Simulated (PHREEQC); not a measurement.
Solution (25 °C): 0.028 mol/kgw KF, 0.0011 mol/kgw MnSO4 and 0.0058 mol/kgw NaAsO2. Closed to the air; pH follows from the charge balance.

All values are PHREEQC results (ion-association model, wateq4f.dat), not measurements.

Each row changes one thing in this solution. This is a speciation only: nothing precipitates in the calculation.

```json
[
 {"case": "as made", "pH": "10.21", "ionic strength (mol/kgw)": "0.0372", "H2AsO3- (mol/kgw)": "0.00541", "SO4-2 (mol/kgw)": "0.000959", "Mn+2 (mol/kgw)": "0.000787", "H3AsO3 (mol/kgw)": "0.000394", "SI of Arsenolite (As2O3)": "-5.42", "SI of Mirabilite (Na2SO4:10H2O)": "-6.85"},
 {"case": "diluted 2-fold with water", "pH": "10.12", "ionic strength (mol/kgw)": "0.0187", "H2AsO3- (mol/kgw)": "0.00265", "SO4-2 (mol/kgw)": "0.000504", "Mn+2 (mol/kgw)": "0.000416", "H3AsO3 (mol/kgw)": "0.000248", "SI of Arsenolite (As2O3)": "-5.83", "SI of Mirabilite (Na2SO4:10H2O)": "-7.61"},
 {"case": "MnSO4 from 0.0011 to 0.00165 mol/kgw", "pH": "10.15", "ionic strength (mol/kgw)": "0.0390", "H2AsO3- (mol/kgw)": "0.00536", "SO4-2 (mol/kgw)": "0.00142", "Mn+2 (mol/kgw)": "0.00119", "H3AsO3 (mol/kgw)": "0.000439", "SI of Arsenolite (As2O3)": "-5.32", "SI of Mirabilite (Na2SO4:10H2O)": "-6.68"},
 {"case": "MnSO4 from 0.0011 to 0.00099 mol/kgw", "pH": "10.22", "ionic strength (mol/kgw)": "0.0369", "H2AsO3- (mol/kgw)": "0.00541", "SO4-2 (mol/kgw)": "0.000865", "Mn+2 (mol/kgw)": "0.000707", "H3AsO3 (mol/kgw)": "0.000385", "SI of Arsenolite (As2O3)": "-5.44", "SI of Mirabilite (Na2SO4:10H2O)": "-6.89"},
 {"case": "temperature from 25 to 80 °C", "pH": "9.09", "ionic strength (mol/kgw)": "0.0366", "H2AsO3- (mol/kgw)": "0.00498", "SO4-2 (mol/kgw)": "0.000865", "Mn+2 (mol/kgw)": "0.000552", "H3AsO3 (mol/kgw)": "0.000822", "SI of Arsenolite (As2O3)": "-5.60", "SI of Mirabilite (Na2SO4:10H2O)": "-9.11"},
 {"case": "KF left out", "pH": "10.21", "ionic strength (mol/kgw)": "0.00941", "H2AsO3- (mol/kgw)": "0.00537", "SO4-2 (mol/kgw)": "0.00102", "Mn+2 (mol/kgw)": "0.000789", "H3AsO3 (mol/kgw)": "0.000425", "SI of Arsenolite (As2O3)": "-5.36", "SI of Mirabilite (Na2SO4:10H2O)": "-6.61"},
 {"case": "temperature from 25 to 50 °C", "pH": "9.64", "ionic strength (mol/kgw)": "0.0369", "H2AsO3- (mol/kgw)": "0.00521", "SO4-2 (mol/kgw)": "0.000915", "Mn+2 (mol/kgw)": "0.000687", "H3AsO3 (mol/kgw)": "0.000587", "SI of Arsenolite (As2O3)": "-5.48", "SI of Mirabilite (Na2SO4:10H2O)": "-7.96"}
]
```

Some of these states are supersaturated (in Pyrochroite, for instance). Away from 25 °C the constants follow the database's enthalpies or fits; those with neither stay at their 25 °C values.
